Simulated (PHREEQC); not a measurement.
PHREEQC input (ion-association model, phreeqc.dat):

```
SOLUTION 1
  temp 25
  units mmol/kgw
  pH 7 charge
END
USE solution 1
INCREMENTAL_REACTIONS true
KINETICS 1
  Quartz
    -formula SiO2
    -m0 2.1
    -parms 0.97 1
  -steps 400000 234000 366000 590000 930000 1.48e+06 2.34e+06 3.66e+06 5.9e+06 9.3e+06 1.48e+07 2.34e+07 3.66e+07 5.9e+07 9.3e+07 1.48e+08
  -cvode true
EQUILIBRIUM_PHASES 1
  O2(g) -0.68 10
SELECTED_OUTPUT 1
  -reset false
  -pH true
  -pe true
  -ionic_strength true
  -water true
  -kinetic_reactants Quartz
  -totals Si
  -molalities H+ H4SiO4 OH- O2 H3SiO4- H2SiO4-2
  -saturation_indices Quartz Chalcedony
PRINT
  -reset false
END
```

Selected output (columns that matter, 9 of 16 rows; time (s) added in front):

```
time (s)	pH	mu	Si	m_H+	m_H4SiO4	m_OH-	si_Quartz	si_Chalcedony	dk_Quartz
400000	6.9973	1.0065e-07	1.6554e-08	1.0066e-07	1.653e-08	1.0063e-07	-3.8013	-4.2304	-1.6554e-08
1e+06	6.9973	1.0067e-07	4.1381e-08	1.0067e-07	4.132e-08	1.0061e-07	-3.4034	-3.8325	-1.5143e-08
2.52e+06	6.997	1.0072e-07	1.0424e-07	1.0072e-07	1.0409e-07	1.0057e-07	-3.0022	-3.4313	-3.8454e-08
6.34e+06	6.9966	1.0084e-07	2.6199e-07	1.0083e-07	2.6161e-07	1.0045e-07	-2.6019	-3.031	-9.6596e-08
1.59e+07	6.9953	1.0112e-07	6.5563e-07	1.0112e-07	6.5468e-07	1.0017e-07	-2.2036	-2.6326	-2.4275e-07
2.52e+07	6.9941	1.014e-07	1.0371e-06	1.014e-07	1.0356e-06	9.9893e-08	-2.0044	-2.4334	-3.815e-07
6.34e+07	6.9893	1.0252e-07	2.5897e-06	1.0252e-07	2.586e-06	9.88e-08	-1.607	-2.036	-9.4829e-07
1.59e+08	6.9781	1.0521e-07	6.3746e-06	1.0521e-07	6.3657e-06	9.6279e-08	-1.2157	-1.6448	-2.319e-06
4e+08	6.9537	1.1129e-07	1.5307e-05	1.1129e-07	1.5287e-05	9.1019e-08	-0.8353	-1.2643	-5.3845e-06
```

Complexes and solids missing from the database can't appear.
